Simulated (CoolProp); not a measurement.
CHF3 (R23) at 298.15 K and 9.21 MPa is throttled through a valve to 5.12 MPa with no heat exchange. Each further row changes one setting.

Computed with CoolProp (reference Helmholtz-energy equation of state, Penoncello 2003).

```json
[
 {"case": "as stated", "temperature change (K)": "-5.0", "final phase": "liquid", "final density (kg/m³)": "887"},
 {"case": "outlet pressure 1.54 MPa", "temperature change (K)": "-41.8", "final phase": "two-phase, vapour fraction 0.376", "final density (kg/m³)": "163"},
 {"case": "outlet pressure 6.66 MPa", "temperature change (K)": "-2.7", "final phase": "liquid", "final density (kg/m³)": "918"}
]
```
